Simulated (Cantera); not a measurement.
An adiabatic, constant-volume homogeneous reactor starts with CH₄ : C₂H₆ : O₂ : N₂ = 1 : 0.042 : 2.47 : 9.28 (molar parts), at 1773 K and 975 Torr.

Cantera simulation using GRI-Mech 3.0 (53 species, 325 reactions); the numbers are that mechanism's predictions, not measurements.

One state of this run: T (K) = 2955; P (bar) = 2.28; x CH₄ = <1e-12; x C₂H₆ = <1e-12; x O₂ = 0.0342; x H₂O₂ = 5.48e-7; x CH₃ = <1e-12; x CH₂CO = <1e-12; x H₂ = 0.0168. x: mole fraction; the columns are a selection and need not sum to one.

Task: Which value of t (s) does it belong to?
(A) 2.00e-6
(B) 0.0620
(C) 7.29e-6
(D) 2.65e-5

Result: B, 0.0620
